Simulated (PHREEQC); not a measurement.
Dissolve 0.013 mol/kgw NiSO4, 0.00045 mol/kgw NaF and 0.11 mol/kgw NaCl at 25 °C. Closed to the air; pH follows from the charge balance.

Equilibrium calculation in PHREEQC: ion-association model, wateq4f.dat.

### Question
Give the saturation index SI = log(IAP/K) of Morenosite (NiSO4:7H2O), Ni(OH)2 (Ni(OH)2), Mirabilite (Na2SO4:10H2O), Halite (NaCl), before anything precipitates. Which could form?

### Answer
Morenosite -2.64; Ni(OH)2 -0.76; Mirabilite -3.58; Halite -3.76. All of them are undersaturated. (pH 6.26.)
